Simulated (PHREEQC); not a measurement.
0.018 g of hydrous ferric oxide (600 m²/g; 0.2 weak and 0.005 strong sites per Fe, Dzombak-Morel constants, diffuse double layer) in 1 kg of water with 0.01 mol/kgw of an inert sodium salt and 0.012 mmol/kgw CuCl2, at 25 °C; the pH is set by adding NaOH or the inert anion's acid. O2 is buffered at 0.21 atm. The system is closed to CO2. Nothing may precipitate in this run.

Computed with PHREEQC (ion-association model, wateq4f.dat).

```json
[
 {"pH": "3", "Cu sorbed (%)": "0.0", "surface charge σ (C/m²)": "0.324", "surface potential ψ (mV)": "203"},
 {"pH": "4", "Cu sorbed (%)": "[?]", "surface charge σ (C/m²)": "0.216", "surface potential ψ (mV)": "185"},
 {"pH": "4.5", "Cu sorbed (%)": "1.3", "surface charge σ (C/m²)": "[?]", "surface potential ψ (mV)": "170"},
 {"pH": "5", "Cu sorbed (%)": "5.9", "surface charge σ (C/m²)": "[?]", "surface potential ψ (mV)": "153"},
 {"pH": "6", "Cu sorbed (%)": "[?]", "surface charge σ (C/m²)": "[?]", "surface potential ψ (mV)": "120"},
 {"pH": "7", "Cu sorbed (%)": "88.6", "surface charge σ (C/m²)": "0.033", "surface potential ψ (mV)": "90"},
 {"pH": "7.5", "Cu sorbed (%)": "90.4", "surface charge σ (C/m²)": "0.019", "surface potential ψ (mV)": "66"},
 {"pH": "8", "Cu sorbed (%)": "89.7", "surface charge σ (C/m²)": "0.010", "surface potential ψ (mV)": "39"},
 {"pH": "9", "Cu sorbed (%)": "88.0", "surface charge σ (C/m²)": "-0.004", "surface potential ψ (mV)": "-16"}
]
```

Complete the blanks.


- 4, Cu sorbed (%): 0.2
- 4.5, surface charge σ (C/m²): 0.161
- 5, surface charge σ (C/m²): 0.115
- 6, Cu sorbed (%): 44.8
- 6, surface charge σ (C/m²): 0.061

Along this series the solution becomes supersaturated in solids that the run did not let form, among them Tenorite. The database's constant for dissolved Cu(OH)2 is higher than later reviews accept. The oxide is taken as insoluble; below pH 4 it would dissolve.
